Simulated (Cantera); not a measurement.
Mixture: C₂H₄ : O₂ : N₂ = 1 : 7.32 : 27.5 (molar parts), at 1000000 Pa, adiabatic and at constant volume. Ignition delay is the time to a rise of 400 K.

Computed with Cantera and GRI-Mech 3.0 (53 species, 325 reactions). GRI-Mech 3.0 was tuned for natural gas; its chemistry of ethylene as a main component is partial and can be far from experiment.

### Question
What does this change do: O2 7.32 to 5.8 parts?

### Answer
```csv
quantity,before,after
delay at 1200 K,0.972 ms,1.08 ms
delay at 1300 K,0.106 ms,0.113 ms
delay at 1400 K,18.5 µs,18.9 µs
delay at 1500 K,7.39 µs,7.51 µs
delay at 1600 K,4.16 µs,4.26 µs
delay at 1700 K,2.73 µs,2.80 µs
apparent activation energy between 1500 and 1700 K,110 kJ/mol,100 kJ/mol
```

### Question
What does this change do: O2 7.32 to 11 parts?

### Answer
```json
[
 {"quantity": "delay at 1200 K", "before": "0.972 ms", "after": "0.792 ms"},
 {"quantity": "delay at 1300 K", "before": "0.106 ms", "after": "94.7 µs"},
 {"quantity": "delay at 1400 K", "before": "18.5 µs", "after": "18.2 µs"},
 {"quantity": "delay at 1500 K", "before": "7.39 µs", "after": "7.40 µs"},
 {"quantity": "delay at 1600 K", "before": "4.16 µs", "after": "4.16 µs"},
 {"quantity": "delay at 1700 K", "before": "2.73 µs", "after": "2.71 µs"},
 {"quantity": "apparent activation energy between 1500 and 1700 K", "before": "110 kJ/mol", "after": "110 kJ/mol"}
]
```
